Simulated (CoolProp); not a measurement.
The fluid at 293.15 K and 1.04 MPa is throttled through a valve to 0.412 MPa with no heat exchange. The same conditions are run with several fluids, on thermodynamics alone (safety and materials aside).

Values from CoolProp's reference Helmholtz-energy equation of state of each fluid (chloromethane (R40): Thol 2014; R1234ze(E): Thol 2016; R236FA: Pan 2012; R152A: Outcalt 1996; acetone: Lemmon 2006).

Task: Rank chloromethane (R40), R1234ze(E), R236FA, R152A, acetone by temperature change (K), highest first.

Result: acetone (+0.2), R236FA (+0.1), R1234ze(E) (-1.2), chloromethane (R40) (-6.1), R152A (-6.9)

| fluid | final phase | final density (kg/m³) |
|---|---|---|
| chloromethane (R40) | two-phase, vapour fraction 0.026 | 265 |
| R1234ze(E) | two-phase, vapour fraction 0.010 | 776 |
| R236FA | liquid | 1380 |
| R152A | two-phase, vapour fraction 0.042 | 232 |
| acetone | liquid | 790 |
